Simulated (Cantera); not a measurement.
Predominance diagram of Fe at 1600 K against the partial pressures of O2 and SO2 (log10, bar). Source: NASA polynomial tables (part measured, part estimated), evaluated in Cantera. Candidates: Fe(γ), FeO(s), FeS(l), Fe2O3(s), Fe3O4(s). Only these pure phases compete in this equilibrium. FeO, FeS: taken at fixed stoichiometry.

Q: Which phase is stable at these pairs, and which metal-bearing vapour leads over it? (-3.6, -3.1); (0, -1.8); (-1.8, -7.2); (-10.2, -3.1); (-1.2, -5.9); (0, -10); (-4.2, -1.8)

A: 
```json
[
 {"log p(O2)": "-3.6", "log p(SO2)": "-3.1", "phase": "Fe3O4(s)", "chief vapour": "FeO", "log p (bar)": "-9.1"},
 {"log p(O2)": "0", "log p(SO2)": "-1.8", "phase": "Fe2O3(s)", "chief vapour": "FeO", "log p (bar)": "-9.8"},
 {"log p(O2)": "-1.8", "log p(SO2)": "-7.2", "phase": "Fe3O4(s)", "chief vapour": "FeO", "log p (bar)": "-9.4"},
 {"log p(O2)": "-10.2", "log p(SO2)": "-3.1", "phase": "FeS(l)", "chief vapour": "Fe", "log p (bar)": "-7.2"},
 {"log p(O2)": "-1.2", "log p(SO2)": "-5.9", "phase": "Fe2O3(s)", "chief vapour": "FeO", "log p (bar)": "-9.5"},
 {"log p(O2)": "0", "log p(SO2)": "-10", "phase": "Fe2O3(s)", "chief vapour": "FeO", "log p (bar)": "-9.8"},
 {"log p(O2)": "-4.2", "log p(SO2)": "-1.8", "phase": "Fe3O4(s)", "chief vapour": "FeO", "log p (bar)": "-9.0"}
]
```
